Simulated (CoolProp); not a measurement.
Vapour pressure (MPa) of CF3OCH3 (HFE-143m): the reference equation beside estimates from Tc = 377.9 K, pc = 3.645 MPa, ω = 0.289. Clausius-Clapeyron is anchored at 273.7 K with a constant enthalpy of vaporisation of 19.76 kJ/mol.

Model: reference Helmholtz-energy equation of state, Akasaka 2012, in CoolProp.

```tsv
T (K)	reference	Clausius-Clapeyron	van der Waals	Redlich-Kwong	Soave-Redlich-Kwong	Peng-Robinson
267.8	0.2113	0.2161	0.7775	0.3531	0.2120	0.2111
273.7	0.2617	0.2617	0.8672	0.4220	0.2631	0.2613
279.6	0.3208	0.3143	0.9634	0.5000	0.3231	0.3203
285.6	0.3909	0.3758	1.068	0.5893	0.3943	0.3903
291.5	0.4705	0.4448	1.178	0.6875	0.4754	0.4701
297.4	0.5618	0.5229	1.294	0.7965	0.5686	0.5616
303.3	0.6658	0.6108	1.418	0.9169	0.6748	0.6661
309.3	0.7858	0.7111	1.551	1.052	0.7974	0.7867
315.2	0.9188	0.8211	1.690	1.197	0.9334	0.9208
321.1	1.068	0.9432	1.836	1.355	1.086	1.071
327	1.235	1.078	1.989	1.527	1.256	1.240
332.9	1.420	1.226	2.150	1.713	1.445	1.427
338.9	1.629	1.391	2.322	1.917	1.658	1.639
344.8	1.856	1.569	2.499	2.133	1.889	1.869
```

Absolute difference from the reference over all 14 rows, mean and median: Clausius-Clapeyron 8.4 and 8.9 %, van der Waals 122.1 and 105.2 %, Redlich-Kwong 37.7 and 35.8 %, Soave-Redlich-Kwong 1.3 and 1.4 %, Peng-Robinson 0.3 and 0.2 %.
